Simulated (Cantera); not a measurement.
Cantera run, input and output.

```python
import numpy as np
import cantera as ct

gas = ct.Solution("gri30.yaml")


def delay(T, t_max=10):
    gas.TPX = T, 460000, {'C2H4': 1, 'O2': 7.14, 'N2': 41.4}
    reactor = ct.IdealGasReactor(gas, clone=False)
    net = ct.ReactorNet([reactor])
    net.rtol, net.atol = 1e-8, 1e-16
    while net.time < t_max:
        t_old, T_old = net.time, reactor.T
        net.step()
        if reactor.T > T + 400:  # ignition: a rise of 400 K
            return t_old + (T + 400 - T_old) / (reactor.T - T_old) * (net.time - t_old)
    return np.nan


taus = []
for T in [1175, 1250, 1325, 1400, 1475, 1550, 1625, 1700, 1775, 1850]:
    taus.append(delay(T))
    print(f"T0 = {T:6g} K   tau = {taus[-1]:.4e} s")
```

Result:

```
T0 =   1175 K   tau = 1.5281e-03 s
T0 =   1250 K   tau = 2.2609e-04 s
T0 =   1325 K   tau = 5.8732e-05 s
T0 =   1400 K   tau = 2.8829e-05 s
T0 =   1475 K   tau = 1.7892e-05 s
T0 =   1550 K   tau = 1.2427e-05 s
T0 =   1625 K   tau = 9.2373e-06 s
T0 =   1700 K   tau = 7.2005e-06 s
T0 =   1775 K   tau = 5.8417e-06 s
T0 =   1850 K   tau = 4.9788e-06 s
```

Computed with Cantera and GRI-Mech 3.0 (53 species, 325 reactions). GRI-Mech 3.0 was tuned for natural gas; its chemistry of ethylene as a main component is partial and can be far from experiment. Where the delays flatten at high temperature, the 400 K rule measures the pace of heat release, not the induction time.
